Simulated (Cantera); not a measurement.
Source: NASA polynomial tables (part measured, part estimated), evaluated in Cantera. Values are per mole of reaction as written; species without (g) are pure solids or liquids, kept so even where they would boil at 1 bar. VO: taken at fixed stoichiometry.

### Question
Between 1675 and 2575 K, where is each reaction favourable under standard conditions?
- Zr + O2(g) ⇌ ZrO2
- 1.333 V + O2(g) ⇌ 0.6667 V2O3
- 2 V + O2(g) ⇌ 2 VO

### Answer
- Zr + O2(g) ⇌ ZrO2: ΔG° is -786 kJ at 1675 K and -623 kJ at 2575 K; it stays negative (K > 1). ΔH° is -1103 kJ and ΔS° -187 J/K at 2575 K.
- 1.333 V + O2(g) ⇌ 0.6667 V2O3: ΔG° is -536 kJ at 1675 K and -406 kJ at 2575 K; it stays negative (K > 1). ΔH° is -727 kJ and ΔS° -125 J/K at 2575 K.
- 2 V + O2(g) ⇌ 2 VO: ΔG° is -584 kJ at 1675 K and -475 kJ at 2575 K; it stays negative (K > 1). ΔH° is -756 kJ and ΔS° -109 J/K at 2575 K.
